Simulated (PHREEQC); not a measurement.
Synthetic water in mmol/kgw, 15 °C, pH 6.49, pe 11:

| constituent | mmol/kgw |
|---|---|
| Na | 1.74 |
| K | 3.27 |
| Ca | 6.45 |
| Mg | 0.646 |
| Cl | 2.25 |
| S(6) | 5.5 |
| Alkalinity (meq/kgw) | 6.11 |
| O(0) (counted as O atoms) | 0.0407 |
| Si | 0.0141 |
| Li | 0.255 |
| Zn | 0.377 |
| Ba | 0.02 |

Valence states are taken as typed.

The numbers come from PHREEQC with the ion-association model, phreeqc.dat.

This is a speciation only: nothing precipitates in the calculation.

Q: What ionic strength does the model give?

A: ionic strength 0.0270 mol/kgw.

Q: In which forms is Ba present?

A: Ba+2 61 %, BaSO4 38 %, BaHCO3+ 1.3 % of the Ba.

The solution is supersaturated, for example in Barite, so a real one may precipitate; this is no full list. Species that the database lacks are ignored. The database's zinc carbonate complexes are estimates, stronger than later reviews accept.
